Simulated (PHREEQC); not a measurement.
PHREEQC input (ion-association model, phreeqc.dat):

```
SOLUTION 1
  temp 15
  units mol/kgw
  pH 7 charge
  S(-2) 0.002
  Na 0.002
END
```

Output (species under 1e-12 mol/kgw left out):

```
Initial solution 1.

-----------------------------Solution composition------------------------------

	Elements           Molality       Moles

	Na                2.000e-03   2.000e-03
	S(-2)             2.000e-03   2.000e-03

----------------------------Description of solution----------------------------

                                       pH  =   9.336      Charge balance
                                       pe  =   4.000
    Specific Conductance (µS/cm,  15°C)  = 174
                        Density (g/cm³)  =   0.99918
                               Volume (L)  =   1.00094
                        Activity of water  =   1.000
                 Ionic strength (mol/kgw)  =   2.000e-03
                       Mass of water (kg)  =   1.000e+00
                 Total alkalinity (eq/kg)  =   2.000e-03
                       Temperature (°C)  =  15.00
                  Electrical balance (eq)  =  -1.288e-12
 Percent error, 100*(Cat-|An|)/(Cat+|An|)  =  -0.00
                               Iterations  =   7
                                  Total H  = 1.110145e+02
                                  Total O  = 5.550623e+01

----------------------------Distribution of species----------------------------

                                               Log       Log       Log    mole V
   Species          Molality    Activity  Molality  Activity     Gamma  cm³/mol

   OH-             1.032e-05   9.828e-06    -4.986    -5.008    -0.021     -4.61
   H+              4.831e-10   4.615e-10    -9.316    -9.336    -0.020      0.00
   H2O             5.551e+01   9.999e-01     1.744    -0.000     0.000     18.03
Na            2.000e-03
   Na+             2.000e-03   1.906e-03    -2.699    -2.720    -0.021     -2.07
S(-2)         2.000e-03
   HS-             1.989e-03   1.894e-03    -2.701    -2.723    -0.021     20.03
   H2S             1.062e-05   1.062e-05    -4.974    -4.974     0.000     37.12
   S-2             2.958e-07   2.440e-07    -6.529    -6.613    -0.084     (0)

------------------------------Saturation indices-------------------------------

  Phase               SI** log IAP   log K(288 K,   1 atm)

  H2(g)           -26.70    -29.78   -3.07  H2
  H2O(g)           -1.77     -0.00    1.77  H2O
  H2S(g)           -4.04    -12.06   -8.02  H2S
  O2(g)           -33.35    -36.17   -2.81  O2
  Sulfur           16.57     21.70    5.12  S

**For a gas, SI = log10(fugacity). Fugacity = pressure * phi / 1 atm.
  For ideal gases, phi = 1.
```

Precipitation was switched off in this run. Rows of some solids may be left out of the saturation table. The pe isn't typed and stays at its default of 4, so the indices of metals, sulfur and redox gases mean little. Solids whose constants lack an enthalpy keep their 25 °C log K in the table.
